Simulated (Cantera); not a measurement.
Mixture: C2H4 : O2 : N2 : H2 = 1 : 3.7 : 13.9 : 0.74 (molar parts), equivalence ratio 0.91, at 1.00 bar, adiabatic and at constant pressure. Ignition delay is the time to a rise of 400 K.

Cantera simulation using GRI-Mech 3.0 (53 species, 325 reactions); the numbers are that mechanism's predictions, not measurements. GRI-Mech 3.0 was tuned for natural gas; its chemistry of ethylene as a main component is partial and can be far from experiment. Where the delays flatten at high temperature, the 400 K rule measures the pace of heat release, not the induction time.

### Question
Predict: delay at 1200 K; delay at 1275 K; delay at 1350 K; delay at 1425 K; delay at 1500 K; delay at 1575 K; delay at 1650 K; apparent activation energy between 1500 and 1650 K.

### Answer
```json
{
  "delay at 1200 K": "0.144 ms",
  "delay at 1275 K": "68.2 µs",
  "delay at 1350 K": "42.1 µs",
  "delay at 1425 K": "29.3 µs",
  "delay at 1500 K": "21.9 µs",
  "delay at 1575 K": "17.2 µs",
  "delay at 1650 K": "13.8 µs",
  "apparent activation energy between 1500 and 1650 K": "63 kJ/mol"
}
```
